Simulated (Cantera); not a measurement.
Cantera with NASA thermochemical tables; ideal gases at 1 bar, condensed phases pure. Values are per mole of reaction as written; species without (g) are pure solids or liquids, kept so even where they would boil at 1 bar.

Between 300 and 1800 K, where is each reaction favourable under standard conditions?
- BaO + NO(g) ⇌ Ba + NO2(g)


- BaO + NO(g) ⇌ Ba + NO2(g): ΔG° is 485 kJ at 300 K and 459 kJ at 1800 K; it stays positive (K < 1). ΔH° is 496 kJ and ΔS° 21 J/K at 1800 K.
